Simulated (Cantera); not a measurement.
An adiabatic, constant-volume homogeneous reactor starts with C2H4 : O2 : N2 = 1 : 1.76 : 6.64 (molar parts), equivalence ratio 1.7, at 1100 K and 0.217 atm.

Cantera simulation using GRI-Mech 3.0 (53 species, 325 reactions); the numbers are that mechanism's predictions, not measurements. GRI-Mech 3.0 was tuned for natural gas; its chemistry of ethylene as a main component is partial and can be far from experiment.

Q: Predict: time of steepest temperature rise; temperature at 9.00 s; equilibrium temperature; x(O2) at 9.00 s; x(HO2) at 9.00 s; x(CO2) at 9.00 s.

A: 
```json
{
 "time_of_steepest_temperature_rise": "5.22 ms",
 "temperature at 9.00 s": "2803 K",
 "equilibrium_temperature": "2803 K",
 "x(O2) at 9.00 s": "0.00128 (gas-phase equilibrium 0.00128)",
 "x(HO2) at 9.00 s": "5.44e-7 (gas-phase equilibrium 5.44e-7)",
 "x(CO2) at 9.00 s": "0.0288 (gas-phase equilibrium 0.0288)"
}
```
